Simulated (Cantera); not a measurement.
Feed: 1 mol TiN, 0.0051 mol C, 9.5 mol H2, held at 360 Torr.

These are equilibrium values from Cantera (NASA tables, ideal gas, pure condensed phases), not measurements of a reactor. Candidate condensed phases: C, C6H6, C7H8, C8H18, Ti, TiC, TiN; 93 gas species. Mutual solubility and eutectic melting of coexisting phases are not modelled. TiN, TiC: taken at fixed stoichiometry. Condensed phases not in the tables: solid solutions among these carbides, nitrides and lower oxides. Equilibrium is a limit: real reactors are often held back by kinetics, nucleation or transport.

Question: At 1825 K, list the 3 most abundant gas species with their mole fractions, and the condensed phases.

Answer: H2 0.999, H 0.000635, N2 0.000264. Condensed: TiC(s) + TiN(s).
